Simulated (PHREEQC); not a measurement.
Predominance of Ca at 25 °C: total Ca 6e-05 mol/kgw, S(6) 0.001, in an inert sodium salt; pH is set by adding NaOH or an inert acid, and the ionic strength runs from 0.10 to 0.53 mol/kgw over the map. No CO2 enters from the air. The second axis is log10 of total P in mol/kgw; Ca is present as Ca, under 0.21 atm of O2. The run lets Gypsum, Portlandite, Hydroxyapatite precipitate or redissolve, and no other solid.  Each point names the form that holds most of the Ca.

Model: ion-association model, wateq4f.dat, run in PHREEQC.

```
log total P | pH from 2 to 12 in steps of 0.83
  -1.2 | AAAAAACBBBBBB
 -1.53 | AAAAAAABBBBBB
 -1.87 | AAAAAAABBBBBB
  -2.2 | AAAAAAABBBBBB
 -2.53 | AAAAAAABBBBBB
 -2.87 | AAAAAAAABBBBB
  -3.2 | AAAAAAAABBBBB
 -3.53 | AAAAAAAABBBBB
 -3.87 | AAAAAAAABBBBB
  -4.2 | AAAAAAAAABBBB
 -4.53 | AAAAAAAAABBBB
 -4.87 | AAAAAAAAAAAAA
  -5.2 | AAAAAAAAAAAAA
```

Key: A = Ca+2, B = Hydroxyapatite (solid), C = CaHPO4 (aq).

Phases and species missing from the database can't appear, and slow reactions may keep a real system off this map. H3PO4, which wateq4f.dat lacks, is added to it with the constant of phreeqc.dat.
